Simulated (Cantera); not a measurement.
Input: 1 mol KCl, 0.16 mol O2, 22 mol N2, held at 1573 K and 54000 Pa.

Cantera equilibrium calculation (NASA polynomials, part measured and part estimated; ideal gas, pure solids and liquids). Candidate condensed phases: K, KCl, KO2, K2O, K2O2; 17 gas species. Rates play no part.

Base state: N2 0.951, KCl 0.0412, O2 0.00675, K2Cl2 0.001000, NO 0.000339 (mole fractions); condensed: gas only.

What changes in the equilibrium state with this change: KCl replaced by FeCl3?


```tsv
species	before	after
N2	0.951	0.926
FeCl2	0	0.0358
Cl	5.95e-6	0.0134
KCl	0.0412	0
Cl2	2.19e-9	0.0112
FeCl3	0	0.00625
K2Cl2	0.001000	0
```
Further candidate phases: Fe, FeCl2, FeCl3, FeO, Fe2O3, Fe3O4.

What changes in the equilibrium state with this change: KCl replaced by SrF2?


```
species         before     after
------------  --------  --------
N2               0.951     0.993
O2             0.00675   0.00704
NO            0.000339  0.000354
KCl             0.0412         0
K2Cl2         0.001000         0
SrF2                 0   1.56e-5
SrF2(s), mol         0     1.000
```
Further candidate phases: Sr, SrF2, SrO.

What changes in the equilibrium state with this change: O2 from 0.16 to 1.7 mol?


```tsv
species	before	after
N2	0.951	0.891
O2	0.00675	0.0684
KCl	0.0412	0.0387
NO	0.000339	0.00104
K2Cl2	0.001000	0.000884
```
